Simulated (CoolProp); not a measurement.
The fluid at 298.15 K and 7.83 MPa flows at 0.42 m/s in a round tube of 4.6 mm bore and 15 µm roughness, fully developed (64/Re and Nu = 3.66 if laminar; Colebrook and Gnielinski if turbulent). The same conditions are run with several fluids, on thermodynamics alone (safety and materials aside).

The numbers come from the reference Helmholtz-energy equation of state of each fluid (CHF3 (R23): Penoncello 2003; CH2F2 (R32): Tillner-Roth 1997; R134a: Tillner-Roth 1994; sulfur hexafluoride: Guder 2009) in CoolProp.

Rank CHF3 (R23), CH2F2 (R32), R134a, sulfur hexafluoride by Reynolds number, highest first.

CHF3 (R23) (24200), sulfur hexafluoride (18300), CH2F2 (R32) (15400), R134a (10900)

```tsv
fluid	Darcy friction factor	pressure drop (Pa/m)	heat-transfer coefficient (W/(m² K))	mass flow (kg/h)
CHF3 (R23)	0.0312	553	1900	23.2
CH2F2 (R32)	0.0331	631	2230	25.0
R134a	0.0349	833	1360	31.3
sulfur hexafluoride	0.0323	918	1420	37.3
```

Transport values come from each fluid's own correlations; those of CH2F2 (R32), R134a are estimates that may be off by 10 % or more.
